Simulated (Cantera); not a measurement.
An isothermal, constant-pressure homogeneous reactor starts with 0.413 % CH₄, 98.3 % H₂, 1.28 % O₂, equivalence ratio 39, at 3023 K and 0.0267 bar.

Cantera simulation using GRI-Mech 3.0 (53 species, 325 reactions); the numbers are that mechanism's predictions, not measurements. Radical loss at walls, strong at low pressure, is not modelled. Above 3000 K some thermodynamic fits are extrapolated.

x: mole fraction; the columns are a selection and need not sum to one.

```json
[
 {"t (s)": "0.000200", "x CH₄": "0.00187", "x H₂": "0.926", "x O₂": "0.000191", "x CH₂CO": "8.17e-8", "x O": "1.39e-5", "x H₂O₂": "1.76e-8", "x CO₂": "___"},
 {"t (s)": "0.000492", "x CH₄": "0.000960", "x H₂": "0.910", "x O₂": "2.23e-7", "x CH₂CO": "3.68e-7", "x O": "2.25e-5", "x H₂O₂": "5.33e-11", "x CO₂": "___"},
 {"t (s)": "0.00121", "x CH₄": "0.000256", "x H₂": "0.891", "x O₂": "3.90e-7", "x CH₂CO": "5.38e-7", "x O": "3.99e-5", "x H₂O₂": "6.95e-11", "x CO₂": "___"},
 {"t (s)": "0.00298", "x CH₄": "4.24e-5", "x H₂": "0.861", "x O₂": "6.56e-7", "x CH₂CO": "1.55e-7", "x O": "7.20e-5", "x H₂O₂": "8.15e-11", "x CO₂": "___"},
 {"t (s)": "0.00733", "x CH₄": "1.20e-8", "x H₂": "0.804", "x O₂": "1.53e-6", "x CH₂CO": "5.66e-11", "x O": "0.000172", "x H₂O₂": "1.11e-10", "x CO₂": "1.14e-5"},
 {"t (s)": "0.0180", "x CH₄": "2.70e-12", "x H₂": "0.695", "x O₂": "4.79e-6", "x CH₂CO": "<1e-12", "x O": "0.000536", "x H₂O₂": "1.53e-10", "x CO₂": "1.08e-5"},
 {"t (s)": "0.0444", "x CH₄": "<1e-12", "x H₂": "0.541", "x O₂": "1.39e-5", "x CH₂CO": "<1e-12", "x O": "0.00161", "x H₂O₂": "1.61e-10", "x CO₂": "___"},
 {"t (s)": "0.109", "x CH₄": "<1e-12", "x H₂": "0.408", "x O₂": "2.57e-5", "x CH₂CO": "<1e-12", "x O": "0.00328", "x H₂O₂": "1.27e-10", "x CO₂": "___"},
 {"t (s)": "0.269", "x CH₄": "<1e-12", "x H₂": "0.361", "x O₂": "2.99e-5", "x CH₂CO": "<1e-12", "x O": "0.00409", "x H₂O₂": "1.07e-10", "x CO₂": "7.02e-6"},
 {"t (s)": "0.661", "x CH₄": "<1e-12", "x H₂": "0.358", "x O₂": "3.01e-5", "x CH₂CO": "<1e-12", "x O": "0.00414", "x H₂O₂": "1.06e-10", "x CO₂": "6.97e-6"},
 {"t (s)": "1.63", "x CH₄": "<1e-12", "x H₂": "0.358", "x O₂": "3.01e-5", "x CH₂CO": "<1e-12", "x O": "0.00414", "x H₂O₂": "1.06e-10", "x CO₂": "6.97e-6"},
 {"t (s)": "4.00", "x CH₄": "<1e-12", "x H₂": "0.358", "x O₂": "3.01e-5", "x CH₂CO": "<1e-12", "x O": "0.00414", "x H₂O₂": "1.06e-10", "x CO₂": "6.97e-6"}
]
```

Complete the blanks.


- 0.000200, x CO₂: 6.63e-6
- 0.000492, x CO₂: 1.86e-6
- 0.00121, x CO₂: 5.15e-6
- 0.00298, x CO₂: 1.01e-5
- 0.0444, x CO₂: 9.45e-6
- 0.109, x CO₂: 7.78e-6
